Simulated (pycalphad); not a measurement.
# Invariant reactions of B-C

Computed with pycalphad from the COST 507 light-alloy database (1999), at 1 atm. The database dates from 1999; later assessments differ in places, in temperatures and in the compounds included. Kinetics are ignored, which matters at the lower temperatures.

| type | reaction on cooling | T (°C) | C in phase 1 (wt.%) | C in phase 2 (wt.%) | C in phase 3 (wt.%) |
|---|---|---|---|---|---|
| eutectic | liquid → B4C + graphite | 2390.3 | 21.2 | 31.5 | 97.9 |
| peritectic | liquid + B4C → β-boron | 2102.7 | 0.63 | 1.6 | 10.8 |

Phases 1 to 3 are ordered by rising C content. The map covers 227 °C to 3027 °C; reactions that its mapper missed or could not classify are not listed.

Database names, with the compositions (at.%) that they take in these runs: B4C: B 80-93 C 7-20.
